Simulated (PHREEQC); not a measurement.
Part of a PHREEQC output (ion-association model, phreeqc.dat) (species under 1e-09 mol/kgw left out):

```
Initial solution 1.

-----------------------------Solution composition------------------------------

	Elements           Molality       Moles

	C(4)              1.600e-02   1.600e-02
	Cl                1.500e-01   1.500e-01
	K                 1.660e-01   1.660e-01
	Na                1.220e-01   1.220e-01
	P                 6.100e-02   6.100e-02

----------------------------Description of solution----------------------------

                                       pH  =   8.553      Charge balance
                                       pe  =   4.000
    Specific Conductance (µS/cm,  20°C)  = 22738
                        Density (g/cm³)  =   1.01420
                               Volume (L)  =   1.00714
                        Activity of water  =   0.991
                 Ionic strength (mol/kgw)  =   3.340e-01
                       Mass of water (kg)  =   1.000e+00
                 Total alkalinity (eq/kg)  =   7.700e-02
                       Total CO2 (mol/kg)  =   1.600e-02
                       Temperature (°C)  =  20.00
                  Electrical balance (eq)  =   3.000e-13
 Percent error, 100*(Cat-|An|)/(Cat+|An|)  =   0.00
                               Iterations  =   9
                                  Total H  = 1.110893e+02
                                  Total O  = 5.579815e+01

----------------------------Distribution of species----------------------------

                                               Log       Log       Log    mole V
   Species          Molality    Activity  Molality  Activity     Gamma  cm³/mol

   OH-             3.635e-06   2.425e-06    -5.440    -5.615    -0.176     -3.47
   H+              3.589e-09   2.799e-09    -8.445    -8.553    -0.108      0.00
   H2O             5.551e+01   9.914e-01     1.744    -0.004     0.000     18.05
C(4)          1.600e-02
   HCO3-           1.459e-02   1.046e-02    -1.836    -1.980    -0.145     25.59
   CO3-2           5.957e-04   1.574e-04    -3.225    -3.803    -0.578     -3.52
   NaHCO3          4.826e-04   5.211e-04    -3.316    -3.283     0.033      1.80
   NaCO3-          2.661e-04   1.952e-04    -3.575    -3.709    -0.135      0.48
   CO2             6.588e-05   7.114e-05    -4.181    -4.148     0.033     34.19
Cl            1.500e-01
   Cl-             1.500e-01   1.020e-01    -0.824    -0.991    -0.168     18.39
K             1.660e-01
   K+              1.620e-01   1.094e-01    -0.790    -0.961    -0.171      9.27
   KHPO4-          3.956e-03   2.836e-03    -2.403    -2.547    -0.145     39.33
Na            1.220e-01
   Na+             1.181e-01   8.608e-02    -0.928    -1.065    -0.137     -1.04
   NaHPO4-         3.114e-03   2.232e-03    -2.507    -2.651    -0.145     55.81
   NaHCO3          4.826e-04   5.211e-04    -3.316    -3.283     0.033      1.80
   NaCO3-          2.661e-04   1.952e-04    -3.575    -3.709    -0.135      0.48
P             6.100e-02
   HPO4-2          5.301e-02   1.330e-02    -1.276    -1.876    -0.601      8.82
   KHPO4-          3.956e-03   2.836e-03    -2.403    -2.547    -0.145     39.33
   NaHPO4-         3.114e-03   2.232e-03    -2.507    -2.651    -0.145     55.81
   H2PO4-          8.604e-04   6.168e-04    -3.065    -3.210    -0.145     34.16
   PO4-3           6.074e-05   1.935e-06    -4.217    -5.713    -1.497    -18.69

------------------------------Saturation indices-------------------------------

  Phase               SI** log IAP   log K(293 K,   1 atm)

  CO2(g)           -2.74     -4.15   -1.41  CO2
  H2(g)           -25.15    -28.23   -3.09  H2
  H2O(g)           -1.64     -0.00    1.63  H2O
  Halite           -3.62     -2.06    1.57  NaCl
  O2(g)           -34.71    -37.56   -2.85  O2
  Sylvite          -2.83     -1.95    0.87  KCl

**For a gas, SI = log10(fugacity). Fugacity = pressure * phi / 1 atm.
  For ideal gases, phi = 1.
```

**Question.** What share of the Na does its main species hold, and what mean charge does dissolved Na carry?

**Answer.** Na+ holds 97 % of the Na; over all its species the charge per Na is 0.94.

No solid was allowed to form. Rows of some solids may be left out of the saturation table. The pe isn't typed and stays at its default of 4, so the indices of metals, sulfur and redox gases mean little.
